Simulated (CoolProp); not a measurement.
The fluid at 307.24 K and 0.67 MPa is compressed adiabatically to 2.85 MPa with isentropic efficiency 0.9. The same conditions are run with several fluids, on thermodynamics alone (safety and materials aside).

Computed with CoolProp (reference Helmholtz-energy equation of state of each fluid (R125: Lemmon 2005; R1123: Akasaka 2020; CHF3 (R23): Penoncello 2003; ammonia: Gao 2020)).

### Question
Rank R125, R1123, CHF3 (R23), ammonia by work (kJ/kg), highest first.

### Answer
ammonia (265), CHF3 (R23) (61.9), R1123 (49.0), R125 (30.8)

```json
[
 {"fluid": "R125", "final temperature (K)": "363.1", "final density (kg/m³)": "151"},
 {"fluid": "R1123", "final temperature (K)": "376.4", "final density (kg/m³)": "88.1"},
 {"fluid": "CHF3 (R23)", "final temperature (K)": "395.2", "final density (kg/m³)": "66.0"},
 {"fluid": "ammonia", "final temperature (K)": "435.5", "final density (kg/m³)": "14.5"}
]
```
